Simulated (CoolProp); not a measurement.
The fluid at 281.01 K and 0.0422 MPa (gas) is heated at constant pressure to 328.1 K. The same conditions are run with several fluids, on thermodynamics alone (safety and materials aside).

Computed with CoolProp (reference Helmholtz-energy equation of state of each fluid (chlorine: Thol 2021; 1-butene: Lemmon 2005; dry air: Lemmon 2000; CH3F (R41): Lemmon 2006; normal hydrogen: Leachman 2009)). Blends and air are pseudo-pure fits.

```csv
fluid,heat (kJ/kg),final density (kg/m³)
chlorine,22.8,1.10
1-butene,73.4,0.875
dry air,47.4,0.448
CH3F (R41),52.7,0.528
normal hydrogen,674,0.0312
```
